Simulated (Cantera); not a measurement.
What does this Cantera script print?

```python
import numpy as np
import cantera as ct

gas_names = [...]  # 123 gases of nasa_gas.yaml made of C, H, O, Si
cond_names = """
    C(gr) C6H6(L) C7H8(L) C8H18(L),n-octa H2O(s) H2O(L) Si(cr) Si(L) SiC(b) SiO2(Lqz) SiO2(hqz) SiO2(L)
""".split()


# ... load() reads the species with a 1 bar reference pressure and builds the phases ...
atoms = {
    'Si': {'Si': 1},
    'CO2': {'C': 1, 'O': 2},
    'H2': {'H': 2},
}
top_T = {'C(gr)': 4500, 'SiC(b)': 3050}  # K; cautious upper limits of use, not melting points


# ... equilibrate(T, P, feed) seeds the gas with the atoms and calls Mixture.equilibrate('TP', solver="gibbs", rtol=1e-10, max_steps=50000) ...
results = []
P = 110000  # Pa
for T in [1325, 1425, 1525, 1625, 1725, 1825, 1925, 2025, 2125]:
    for m in [0.31, 0.38, 0.47, 0.59, 0.74, 0.92, 1.1, 1.4, 1.8, 2.2, 2.8, 3.4, 4.3]:
        feed = {'Si': 1, 'CO2': m, 'H2': 3.4}  # mol
        mix = equilibrate(T, P, feed)
        results.append((T, P, feed, dict(zip(mix.species_names, mix.species_moles))))

for T, P, feed, n in results:
    print(f"{T:7g} {feed['CO2']:10.4g}  " + (" + ".join(c for c in cond_names if n.get(c, 0) > 1e-12) or "gas only"))
```

Output:

```
   1325       0.31  Si(cr) + SiC(b) + SiO2(hqz)
   1325       0.38  Si(cr) + SiC(b) + SiO2(hqz)
   1325       0.47  Si(cr) + SiC(b) + SiO2(hqz)
   1325       0.59  C(gr) + SiC(b) + SiO2(hqz)
   1325       0.74  C(gr) + SiC(b) + SiO2(hqz)
   1325       0.92  C(gr) + SiC(b) + SiO2(hqz)
   1325        1.1  C(gr) + SiO2(hqz)
   1325        1.4  C(gr) + SiO2(hqz)
   1325        1.8  C(gr) + SiO2(hqz)
   1325        2.2  SiO2(hqz)
   1325        2.8  SiO2(hqz)
   1325        3.4  SiO2(hqz)
   1325        4.3  SiO2(hqz)
   1425       0.31  Si(cr) + SiC(b) + SiO2(hqz)
   1425       0.38  Si(cr) + SiC(b) + SiO2(hqz)
   1425       0.47  Si(cr) + SiC(b) + SiO2(hqz)
   1425       0.59  C(gr) + SiC(b) + SiO2(hqz)
   1425       0.74  C(gr) + SiC(b) + SiO2(hqz)
   1425       0.92  C(gr) + SiC(b) + SiO2(hqz)
   1425        1.1  C(gr) + SiO2(hqz)
   1425        1.4  C(gr) + SiO2(hqz)
   1425        1.8  C(gr) + SiO2(hqz)
   1425        2.2  SiO2(hqz)
   1425        2.8  SiO2(hqz)
   1425        3.4  SiO2(hqz)
   1425        4.3  SiO2(hqz)
   1525       0.31  Si(cr) + SiC(b) + SiO2(hqz)
   1525       0.38  Si(cr) + SiC(b) + SiO2(hqz)
   1525       0.47  Si(cr) + SiC(b) + SiO2(hqz)
   1525       0.59  C(gr) + SiC(b) + SiO2(hqz)
   1525       0.74  C(gr) + SiC(b) + SiO2(hqz)
   1525       0.92  C(gr) + SiC(b) + SiO2(hqz)
   1525        1.1  C(gr) + SiO2(hqz)
   1525        1.4  C(gr) + SiO2(hqz)
   1525        1.8  C(gr) + SiO2(hqz)
   1525        2.2  SiO2(hqz)
   1525        2.8  SiO2(hqz)
   1525        3.4  SiO2(hqz)
   1525        4.3  SiO2(hqz)
   1625       0.31  Si(cr) + SiC(b) + SiO2(hqz)
   1625       0.38  Si(cr) + SiC(b) + SiO2(hqz)
   1625       0.47  Si(cr) + SiC(b) + SiO2(hqz)
   1625       0.59  SiC(b) + SiO2(hqz)
   1625       0.74  SiC(b) + SiO2(hqz)
   1625       0.92  C(gr) + SiC(b) + SiO2(hqz)
   1625        1.1  C(gr) + SiC(b) + SiO2(hqz)
   1625        1.4  C(gr) + SiO2(hqz)
   1625        1.8  C(gr) + SiO2(hqz)
   1625        2.2  SiO2(hqz)
   1625        2.8  SiO2(hqz)
   1625        3.4  SiO2(hqz)
   1625        4.3  SiO2(hqz)
   1725       0.31  Si(L) + SiC(b) + SiO2(L)
   1725       0.38  Si(L) + SiC(b) + SiO2(L)
   1725       0.47  Si(L) + SiC(b) + SiO2(L)
   1725       0.59  SiC(b) + SiO2(L)
   1725       0.74  SiC(b) + SiO2(L)
   1725       0.92  SiC(b) + SiO2(L)
   1725        1.1  SiC(b) + SiO2(L)
   1725        1.4  SiC(b) + SiO2(L)
   1725        1.8  SiC(b) + SiO2(L)
   1725        2.2  SiO2(L)
   1725        2.8  SiO2(L)
   1725        3.4  SiO2(L)
   1725        4.3  SiO2(L)
   1825       0.31  Si(L) + SiC(b) + SiO2(L)
   1825       0.38  Si(L) + SiC(b) + SiO2(L)
   1825       0.47  Si(L) + SiC(b) + SiO2(L)
   1825       0.59  SiC(b) + SiO2(L)
   1825       0.74  SiC(b) + SiO2(L)
   1825       0.92  SiC(b) + SiO2(L)
   1825        1.1  SiC(b) + SiO2(L)
   1825        1.4  SiC(b) + SiO2(L)
   1825        1.8  SiC(b) + SiO2(L)
   1825        2.2  SiO2(L)
   1825        2.8  SiO2(L)
   1825        3.4  SiO2(L)
   1825        4.3  SiO2(L)
   1925       0.31  Si(L) + SiC(b)
   1925       0.38  Si(L) + SiC(b) + SiO2(L)
   1925       0.47  SiC(b) + SiO2(L)
   1925       0.59  SiC(b) + SiO2(L)
   1925       0.74  SiC(b) + SiO2(L)
   1925       0.92  SiC(b) + SiO2(L)
   1925        1.1  SiC(b) + SiO2(L)
   1925        1.4  SiC(b) + SiO2(L)
   1925        1.8  SiO2(L)
   1925        2.2  SiO2(L)
   1925        2.8  SiO2(L)
   1925        3.4  SiO2(L)
   1925        4.3  SiO2(L)
   2025       0.31  Si(L) + SiC(b)
   2025       0.38  Si(L) + SiC(b)
   2025       0.47  Si(L) + SiC(b)
   2025       0.59  SiC(b)
   2025       0.74  SiC(b)
   2025       0.92  SiC(b)
   2025        1.1  SiO2(L)
   2025        1.4  SiO2(L)
   2025        1.8  SiO2(L)
   2025        2.2  SiO2(L)
   2025        2.8  SiO2(L)
   2025        3.4  SiO2(L)
   2025        4.3  SiO2(L)
   2125       0.31  Si(L) + SiC(b)
   2125       0.38  Si(L) + SiC(b)
   2125       0.47  Si(L) + SiC(b)
   2125       0.59  Si(L) + SiC(b)
   2125       0.74  SiC(b)
   2125       0.92  SiC(b)
   2125        1.1  SiO2(L)
   2125        1.4  SiO2(L)
   2125        1.8  SiO2(L)
   2125        2.2  SiO2(L)
   2125        2.8  SiO2(L)
   2125        3.4  SiO2(L)
   2125        4.3  SiO2(L)
```

Cantera equilibrium calculation (NASA polynomials, part measured and part estimated; ideal gas, pure solids and liquids). Each liquid is taken as pure. Mutual solubility and eutectic melting of coexisting phases are not modelled. The tables hold silica as quartz up to 1696 K and as liquid above; real silica turns to tridymite and cristobalite and melts near 1996 K.
